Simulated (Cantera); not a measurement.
What does this Cantera script print?

```python
import numpy as np
import cantera as ct

gas_names = """
    O2 H2O
""".split()
cond_names = """
    Cu(cr) CuO(s) CuO2H2(s) Cu2O(s)
""".split()


# ... load() reads the species with a 1 bar reference pressure and builds the phases ...
species = {s.name: s for s in load("nasa_gas.yaml", gas_names) + load("nasa_condensed.yaml", cond_names)}
T = 850
g = {n: (s.thermo.h(T) - T * s.thermo.s(T)) / (ct.gas_constant * T * np.log(10)) for n, s in species.items()}
valid = cond_names  # the entries whose range holds T


def stable(la, lb):
    # potentials (over RT ln 10) of the two non-metals from log10 p(O2) and log10 p(H2O) in bar
    mu = {}
    mu["O"] = (g["O2"] + la) / 2
    mu["H"] = (g["H2O"] + lb - 1 * mu["O"]) / 2
    cost = {}
    for n in valid:
        c = species[n].composition
        cost[n] = (g[n] - sum(c.get(e, 0) * m for e, m in mu.items())) / c["Cu"]
    return min(cost, key=cost.get)


results = []
for lb in [0, -1.9, -3.8, -5.7, -7.6, -9.5, -11.5, -13.4, -15.3, -17.2, -19.1, -21]:
    row = [stable(la, lb) for la in [-29, -27.6, -26.1, -24.6, -23.2, -21.8, -20.3, -18.8, -17.4, -16, -14.5, -13, -11.6, -10.2, -8.7, -7.2, -5.8, -4.4, -2.9, -1.4, 0]]
    results.append(row)
    print(f"{lb:6.1f}  " + " ".join(f"{valid.index(n):x}" for n in row))
print("key: " + ", ".join(f"{i:x} {n}" for i, n in enumerate(valid)))
```

Output:

```
   0.0  0 0 0 0 0 0 0 0 0 0 0 3 3 3 3 3 1 1 1 1 1
  -1.9  0 0 0 0 0 0 0 0 0 0 0 3 3 3 3 3 1 1 1 1 1
  -3.8  0 0 0 0 0 0 0 0 0 0 0 3 3 3 3 3 1 1 1 1 1
  -5.7  0 0 0 0 0 0 0 0 0 0 0 3 3 3 3 3 1 1 1 1 1
  -7.6  0 0 0 0 0 0 0 0 0 0 0 3 3 3 3 3 1 1 1 1 1
  -9.5  0 0 0 0 0 0 0 0 0 0 0 3 3 3 3 3 1 1 1 1 1
 -11.5  0 0 0 0 0 0 0 0 0 0 0 3 3 3 3 3 1 1 1 1 1
 -13.4  0 0 0 0 0 0 0 0 0 0 0 3 3 3 3 3 1 1 1 1 1
 -15.3  0 0 0 0 0 0 0 0 0 0 0 3 3 3 3 3 1 1 1 1 1
 -17.2  0 0 0 0 0 0 0 0 0 0 0 3 3 3 3 3 1 1 1 1 1
 -19.1  0 0 0 0 0 0 0 0 0 0 0 3 3 3 3 3 1 1 1 1 1
 -21.0  0 0 0 0 0 0 0 0 0 0 0 3 3 3 3 3 1 1 1 1 1
key: 0 Cu(cr), 1 CuO(s), 2 CuO2H2(s), 3 Cu2O(s)
```

Source: NASA polynomial tables (part measured, part estimated), evaluated in Cantera. Part of the grid cannot be reached: there another gas would pass 10 bar, or a non-metal would condense.
